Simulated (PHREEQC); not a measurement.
0.013 g of hydrous ferric oxide (600 m²/g; 0.2 weak and 0.005 strong sites per Fe, Dzombak-Morel constants, diffuse double layer) in 1 kg of water with 0.001 mol/kgw of an inert sodium salt and 1.2e-07 mol ZnSO4 and 5.1e-08 mol NaAsO2, at 25 °C; the pH is set by adding NaOH or the inert anion's acid. The system is closed to oxygen. The system is closed to CO2. Nothing may precipitate in this run.

The series has 17 steps of pH, from 4 to 10.

Model: ion-association model, wateq4f.dat, run in PHREEQC.

### Question
Near which pH is half of the S sorbed, and on which side is more sorbed?

### Answer
Near pH 6.1, with more sorbed at lower pH.

### Question
Near which pH is half of the Zn sorbed, and on which side is more sorbed?

### Answer
Near pH 6.7, with more sorbed at higher pH.

### Question
Near which pH is half of the As sorbed, and on which side is more sorbed?

### Answer
Near pH 9.8, with more sorbed at lower pH.
